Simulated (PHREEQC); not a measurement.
PHREEQC input (ion-association model, phreeqc.dat):

```
SOLUTION 1
  temp 25
  units mmol/kgw
  pH 7 charge
  K 30.2
  S(6) 9.1
  B 0.079
END
```

Output (species under 1e-10 mol/kgw left out):

```
Initial solution 1.

-----------------------------Solution composition------------------------------

	Elements           Molality       Moles

	B                 7.900e-05   7.900e-05
	K                 3.020e-02   3.020e-02
	S(6)              9.100e-03   9.100e-03

----------------------------Description of solution----------------------------

                                       pH  =  11.991      Charge balance
                                       pe  =   4.000
    Specific Conductance (µS/cm,  25°C)  = 5051
                        Density (g/cm³)  =   0.99892
                               Volume (L)  =   1.00334
                        Activity of water  =   0.999
                 Ionic strength (mol/kgw)  =   3.762e-02
                       Mass of water (kg)  =   1.000e+00
                 Total alkalinity (eq/kg)  =   1.200e-02
                       Temperature (°C)  =  25.00
                  Electrical balance (eq)  =   3.469e-18
 Percent error, 100*(Cat-|An|)/(Cat+|An|)  =   0.00
                               Iterations  =   9
                                  Total H  = 1.110245e+02
                                  Total O  = 5.555477e+01

----------------------------Distribution of species----------------------------

                                               Log       Log       Log    mole V
   Species          Molality    Activity  Molality  Activity     Gamma  cm³/mol

   OH-             1.192e-02   9.895e-03    -1.924    -2.005    -0.081     -3.91
   H2O             5.551e+01   9.991e-01     1.744    -0.000     0.000     18.07
B             7.900e-05
   H2BO3-          7.888e-05   6.605e-05    -4.103    -4.180    -0.077     (0)
   H3BO3           1.163e-07   1.173e-07    -6.934    -6.931     0.004     39.23
K             3.020e-02
   K+              2.936e-02   2.440e-02    -1.532    -1.613    -0.080      9.15
   KSO4-           8.380e-04   7.074e-04    -3.077    -3.150    -0.074     34.26
S(6)          9.100e-03
   SO4-2           8.262e-03   4.125e-03    -2.083    -2.385    -0.302     15.13
   KSO4-           8.380e-04   7.074e-04    -3.077    -3.150    -0.074     34.26

------------------------------Saturation indices-------------------------------

  Phase               SI** log IAP   log K(298 K,   1 atm)

  H2(g)           -32.03    -35.13   -3.10  H2
  H2O(g)           -1.50     -0.00    1.50  H2O
  O2(g)           -19.23    -22.12   -2.89  O2

**For a gas, SI = log10(fugacity). Fugacity = pressure * phi / 1 atm.
  For ideal gases, phi = 1.
```

This is a speciation only: nothing precipitates in the calculation. Species that the database lacks are ignored. Rows of some solids may be left out of the saturation table. The pe isn't typed and stays at its default of 4, so the indices of metals, sulfur and redox gases mean little.
